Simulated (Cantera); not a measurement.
A Cantera script and what it prints.

```python
import numpy as np
import cantera as ct

gas_names = """
    Electron C C+ C- CF CF+ CF2 CF2+ CF3 CF3+ CF4 CH CH+ CHF3 CH2 CH2F2 CH3 CH3F CH4 C2 C2+ C2- C2F2
    C2F4 C2H C2HF C2H2,acetylene C2H2,vinylidene C2H3,vinyl C2H4 C2H5 C2H6 C3 C3H3,propargyl C3H4,allene
    C3H4,propyne C3H4,cyclo- C3H5,allyl C3H6,propylene C3H6,cyclo- C3H7,n-propyl C3H7,i-propyl C3H8 C4
    C4H2 C4H4,1,3-cyclo- C4H6,butadiene C4H6,2-butyne C4H6,cyclo- C4H8,1-butene C4H8,cis2-buten
    C4H8,tr2-butene C4H8,isobutene C4H8,cyclo- C4H9,n-butyl C4H9,i-butyl C4H9,s-butyl C4H9,t-butyl
    C4H10,isobutane C4H10,n-butane C5 C5H6,1,3cyclo- C5H8,cyclo- C5H10,1-pentene C5H10,cyclo-
    C5H11,pentyl C5H11,t-pentyl C5H12,n-pentane C5H12,i-pentane CH3C(CH3)2CH3 C6H2 C6H5,phenyl C6H6
    C6H10,cyclo- C6H12,1-hexene C6H12,cyclo- C6H13,n-hexyl C7H7,benzyl C7H8 C7H14,1-heptene
    C7H15,n-heptyl C7H16,n-heptane C8H8,styrene C8H10,ethylbenz C8H16,1-octene C8H17,n-octyl
    C8H18,isooctane C8H18,n-octane C9H19,n-nonyl C10H8,naphthale C10H21,n-decyl C12H9,o-bipheny
    C12H10,bipheny F F+ F- F2 H H+ H- HF H2 H2+ H2- H2F2 H3F3 H4F4 H5F5 H6F6 H7F7
""".split()
cond_names = """
    C(gr) C6H6(L) C7H8(L) C8H18(L),n-octa
""".split()


def load(file, names, dense=False):
    # The tables refer to 1 bar. Condensed volumes are neglected.
    table = {s.name: s for s in ct.Species.list_from_file(file)}
    out = []
    for n in names:
        d = dict(table[n].input_data)
        d["thermo"] = dict(d["thermo"], **{"reference-pressure": 1e5})
        if dense:
            d["equation-of-state"] = {"model": "constant-volume", "density": "1e6 g/cm^3"}
        out.append(ct.Species.from_dict(d))
    return out


gas = ct.Solution(thermo="ideal-gas", species=load("nasa_gas.yaml", gas_names))
cond = {s.name: ct.Solution(thermo="fixed-stoichiometry", species=[s], name=s.name)
        for s in load("nasa_condensed.yaml", cond_names, dense=True)}
atoms = {
    'c-C4F8': {'C': 4, 'F': 8},
    'H2': {'H': 2},
}
top_T = {'C(gr)': 4500}  # K; cautious upper limits of use, not melting points


def equilibrate(T, P, feed):
    n = {}
    for name, mol in feed.items():
        for a, k in atoms[name].items():
            n[a] = n.get(a, 0.0) + k * mol
    gas.TPX = T, P, n
    mass = sum(n.values()) * gas.mean_molecular_weight
    gas.equilibrate("TP")
    valid = [c for c in cond.values() if c.min_temp <= T <= top_T.get(c.name, c.max_temp)]
    mix = ct.Mixture([(gas, mass / gas.mean_molecular_weight)] + [(c, 0.0) for c in valid])
    mix.T, mix.P = T, P
    mix.equilibrate("TP", solver="vcs", rtol=1e-11, max_steps=5000)
    return mix


results = []
feed = {'c-C4F8': 1, 'H2': 0.86}  # mol
P = 9300  # Pa
for T in [3000, 3500, 4000, 4500, 5000]:
    mix = equilibrate(T, P, feed)
    results.append((T, P, feed, dict(zip(mix.species_names, mix.species_moles))))

top = {s: max(r[3][s] / sum(r[3][g] for g in gas_names) for r in results) for s in gas_names}
cols = sorted((s for s in top if top[s] > 1e-05), key=lambda s: -top[s])[:8]
seen = [c for c in cond_names if any(r[3].get(c, 0) > 1e-12 for r in results)]
print("log10 of partial pressures in bar; condensed amounts in mol")
print(f"{'T/K':>10s}" + "".join(f"{s[:9]:>10s}" for s in cols + seen))
for T, P, feed, n in results:
    ng = sum(n[g] for g in gas_names)
    print(f"{T:10.4g}" + "".join(f"{np.log10(max(n[s] / ng * P / 1e5, 1e-99)):10.3f}" for s in cols)
          + "".join(f"{n.get(c, 0):10.4g}" for c in seen))
```

Result:

```
log10 of partial pressures in bar; condensed amounts in mol
       T/K         F         C        HF       CF2         H        CF        C3        C2     C(gr)
      3000    -1.309    -4.295    -1.638    -1.836    -4.141    -2.246    -3.506    -4.499     2.399
      3500    -1.275    -2.716    -1.795    -2.879    -2.849    -2.020    -2.102    -2.863         0
      4000    -1.253    -1.978    -2.162    -4.120    -2.120    -2.304    -2.392    -2.530         0
      4500    -1.263    -1.651    -2.883    -5.388    -1.958    -2.802    -3.358    -2.765         0
      5000    -1.266    -1.584    -3.565    -6.588    -1.938    -3.393    -4.717    -3.344         0
```

Cantera equilibrium calculation (NASA polynomials, part measured and part estimated; ideal gas, pure solids and liquids). The feed counts by its element totals alone. Gases not in the tables: C2F6 and larger saturated fluorocarbons.
